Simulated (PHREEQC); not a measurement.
Synthetic water in mmol/kgw, 25 °C, pH 6.38, pe 8.9: Na 67.1; K 1.34; Ca 0.425; Mg 8.36; Cl 76; S(6) 4.95; Alkalinity (meq/kgw) 0.0153; Pb 0.212; Ba 0.02; Zn 0.656; O(0) (counted as O atoms) 0.52; F 0.3; Sr 0.0714.

Valence states are taken as typed.

The numbers come from PHREEQC with the ion-association model, wateq4f.dat.

| Item | Value |
|---|---|
| ionic strength | 0.0963 mol/kgw |
| charge-balance error | 1.0 % |

```csv
species,molality,activity,log γ
Cl-,0.0758,0.0582,-0.115
Na+,0.0667,0.0523,-0.105
Mg+2,0.00740,0.00304,-0.386
SO4-2,0.00346,0.00130,-0.423
K+,0.00133,0.00102,-0.115
MgSO4,0.000909,0.000929,0.010
Zn+2,0.000540,0.000218,-0.393
NaSO4-,0.000432,0.000342,-0.102
Ca+2,0.000386,0.000152,-0.403
O2,0.000260,0.000266,0.010
F-,0.000245,0.000187,-0.117
PbCl+,9.42e-5,7.38e-5,-0.106
Pb+2,8.46e-5,3.19e-5,-0.424
```

Precipitation was switched off in this run. Examples of supersaturated solids here: Barite, Larnakite. Others may be too. Species that the database lacks are ignored.
